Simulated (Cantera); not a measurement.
Feed: 1 mol C2F6, 1.8 mol H2, held at 1.00 bar.

These are equilibrium values from Cantera (NASA tables, ideal gas, pure condensed phases), not measurements of a reactor. Candidate condensed phases: C, C6H6, C7H8, C8H18; 110 gas species. Ions and electrons are included (thermal ionisation). The feed counts by its element totals alone. The numbers say what is thermodynamically allowed, not how fast it happens. All values below are at 3500 K.

Base state: HF 0.585, F 0.250, CF 0.0695, CF2 0.0452, C3 0.0292, H 0.0110, C2 0.00327, C 0.00297 (mole fractions); condensed: C(graphite).

Problem. What changes in the equilibrium state with this change: C2F6 replaced by CHF3?

Solution. 
```tsv
species	before	after
HF	0.585	0.655
H	0.0110	0.170
H2	0.000346	0.0826
F	0.250	0.0181
C2H2 (acetylene)	7.43e-5	0.0177
CF2	0.0452	0.000238
C2H	0.000742	0.0115
CF	0.0695	0.00505
C3	0.0292	0.0292
CF4	1.47e-5	<1e-9
CF3	0.000211	8.05e-8
CH2	2.09e-7	4.98e-5
C6H2	6.39e-7	0.000152
C4H2	6.64e-6	0.00158
C(graphite), mol	0.641	0.204
```

Problem. What changes in the equilibrium state with this change: pressure from 1.00 bar to 25.0 mbar?

Solution. 
| species | before | after |
|---|---|---|
| F | 0.250 | 0.407 |
| HF | 0.585 | 0.307 |
| H | 0.0110 | 0.142 |
| CF2 | 0.0452 | 0.00102 |
| C | 0.00297 | 0.0403 |
| C2 | 0.00327 | 0.0151 |
| CF | 0.0695 | 0.0384 |
| C3 | 0.0292 | 0.0456 |
| CF4 | 1.47e-5 | <1e-9 |
| CF3 | 0.000211 | 1.93e-7 |
| C2F2 | 8.58e-5 | 6.55e-7 |
| C(graphite), mol | 0.641 | 0 |
